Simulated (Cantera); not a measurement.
Stirred combustor or abatement burner

A perfectly stirred reactor is fed with C2H4 : O2 : N2 = 1 : 5.77 : 21.7 (molar parts), equivalence ratio 0.52, at 0.530 bar; it is adiabatic with a 625 K inlet, and is followed from long to short residence time, starting on the burning branch (τ in s: 0.083, 0.041, 0.021, 0.01, 0.0051, 0.0026, 0.0013, 0.00064, 0.00032, 0.00016, 7.9e-05, 4e-05).

Cantera simulation using GRI-Mech 3.0 (53 species, 325 reactions); the numbers are that mechanism's predictions, not measurements. GRI-Mech 3.0 was tuned for natural gas; its chemistry of ethylene as a main component is partial and can be far from experiment.

```csv
τ (s),T (K),x C2H4,x O2,x N2O,x NO,x H2
0.083,1882,4.10e-6,0.0969,3.78e-7,8.42e-5,0.000245
0.041,1871,6.11e-6,0.0969,3.84e-7,6.20e-5,0.000371
0.021,1856,8.89e-6,0.0970,3.64e-7,4.54e-5,0.000544
0.010,1833,1.36e-5,0.0971,3.26e-7,3.19e-5,0.000811
0.0051,1805,2.05e-5,0.0974,2.87e-7,2.37e-5,0.00113
0.0026,1769,3.18e-5,0.0979,2.50e-7,1.84e-5,0.00152
0.0013,1724,5.28e-5,0.0989,2.16e-7,1.45e-5,0.00197
0.00064,1670,9.57e-5,0.101,1.85e-7,1.06e-5,0.00246
0.00032,1607,0.000193,0.104,1.55e-7,6.71e-6,0.00296
0.00016,1531,0.000495,0.111,1.11e-7,3.06e-6,0.00373
7.9e-5,625,0.0351,0.203,<1e-12,<1e-12,<1e-12
4.0e-5,625,0.0351,0.203,<1e-12,<1e-12,<1e-12
```
x: mole fraction; the columns are a selection and need not sum to one.
